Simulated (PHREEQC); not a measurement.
# Copper plating or etch bath: an equilibrium model

Make-up at 63 °C: 0.29 mol CuCl2, 0.0011 mol HCl and 6.4e-05 mol FeCl3 per kg of water. Closed to the air; pH follows from the charge balance.

The numbers come from PHREEQC with the ion-association model, phreeqc.dat.

Task: Give the saturation index SI = log(IAP/K) of Hematite (Fe2O3), Goethite (FeOOH), before anything precipitates. Which could form?

Result: Hematite +11.07; Goethite +4.45. Supersaturated: Hematite, Goethite. (pH 3.06.)

At this temperature some constants are extrapolated from 25 °C, and those without enthalpy data are left unchanged.

A positive SI says that a solid can form, not how fast.
